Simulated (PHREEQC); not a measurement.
Part of a PHREEQC output (ion-association model, wateq4f.dat) (species under 1e-09 mol/kgw left out):

```
Initial solution 1.

-----------------------------Solution composition------------------------------

	Elements           Molality       Moles

	Cs                6.700e-04   6.700e-04
	F                 5.167e-02   5.167e-02
	Si                3.700e-05   3.700e-05

----------------------------Description of solution----------------------------

                                       pH  =   2.293      Charge balance
                                       pe  =   4.000
                        Activity of water  =   0.999
                 Ionic strength (mol/kgw)  =   6.199e-03
                       Mass of water (kg)  =   1.000e+00
                 Total alkalinity (eq/kg)  =  -5.100e-02
                       Temperature (°C)  =  25.00
                  Electrical balance (eq)  =   2.439e-19
 Percent error, 100*(Cat-|An|)/(Cat+|An|)  =   0.00
                               Iterations  =  13
                                  Total H  = 1.110633e+02
                                  Total O  = 5.550622e+01

----------------------------Distribution of species----------------------------

                                               Log       Log       Log    mole V
   Species          Molality    Activity  Molality  Activity     Gamma  cm³/mol

   H+              5.492e-03   5.095e-03    -2.260    -2.293    -0.033      0.00
   H2O             5.551e+01   9.991e-01     1.744    -0.000     0.000     18.07
Cs            6.700e-04
   Cs+             6.700e-04   6.163e-04    -3.174    -3.210    -0.036     (0)
F             5.167e-02
   HF              3.732e-02   3.738e-02    -1.428    -1.427     0.001     (0)
   F-              5.324e-03   4.892e-03    -2.274    -2.311    -0.037     (0)
   H2F2            3.636e-03   3.641e-03    -2.439    -2.439     0.001     (0)
   HF2-            7.636e-04   7.015e-04    -3.117    -3.154    -0.037     (0)
   SiF6-2          3.700e-05   2.667e-05    -4.432    -4.574    -0.142     (0)
Si            3.700e-05
   SiF6-2          3.700e-05   2.667e-05    -4.432    -4.574    -0.142     (0)

------------------------------Saturation indices-------------------------------

  Phase               SI** log IAP   log K(298 K,   1 atm)

  Chalcedony       -8.17    -11.72   -3.55  SiO2
  Cristobalite     -8.13    -11.72   -3.59  SiO2
  H2(g)           -12.59    -15.74   -3.15  H2
  H2O(g)           -1.51     -0.00    1.51  H2O
  O2(g)           -58.02    -60.91   -2.89  O2
  Quartz           -7.74    -11.72   -3.98  SiO2
  Silicagel        -8.70    -11.72   -3.02  SiO2
  SiO2(a)          -9.01    -11.72   -2.71  SiO2

**For a gas, SI = log10(fugacity). Fugacity = pressure * phi / 1 atm.
  For ideal gases, phi = 1.
```

What share of the F does its main species hold, and what mean charge does dissolved F carry?

HF holds 72 % of the F; over all its species the charge per F is -0.12.

Precipitation was switched off in this run. Species that the database lacks are ignored. wateq4f.dat counts part of the HF as a dimer, H2F2, which phreeqc.dat doesn't know; its constant is uncertain. SiF6-2 is the database's only silicon fluoride. Rows of some solids may be left out of the saturation table. The pe isn't typed and stays at its default of 4, so the indices of metals, sulfur and redox gases mean little.
